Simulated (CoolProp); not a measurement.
Diethyl ether at 481.57 K and 7.61 MPa is throttled through a valve to 2.5 MPa with no heat exchange. Each further row changes one setting.

Model: reference Helmholtz-energy equation of state, Thol 2014, in CoolProp.

```tsv
case	temperature change (K)	final phase	final density (kg/m³)
as stated	-38.6	two-phase, vapour fraction 0.641	124
outlet pressure 0.75 MPa	-96.4	gas	20.7
outlet pressure 3.25 MPa	-22.3	two-phase, vapour fraction 0.426	225
```
